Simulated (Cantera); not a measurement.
**Equilibrium for carbon deposition, reforming and gasification: C₂H₄ + O₂ + N₂**

Charge: 1 mol C₂H₄, 0.047 mol O₂, 13 mol N₂, equilibrated at 600 K and 0.100 bar.

These are equilibrium values from Cantera (NASA tables, ideal gas, pure condensed phases), not measurements of a reactor. Candidate condensed phases: C, C₆H₆, C₇H₈, C₈H₁₈, H₂O; 136 gas species. The numbers say what is thermodynamically allowed, not how fast it happens.

The x(N₂) is 0.897, the x(H₂) is 0.0612 and the x(CH₄) comes out as 0.0353. The x(H₂O) is 0.00616 and the x(CO₂) comes out as 0.000140. The x(NH₃) comes out as 5.96e-5 and the x(CO) comes out as 4.94e-5. The n(C(graphite)) comes out as 1.49 mol and the gas amount is 14.49 mol.
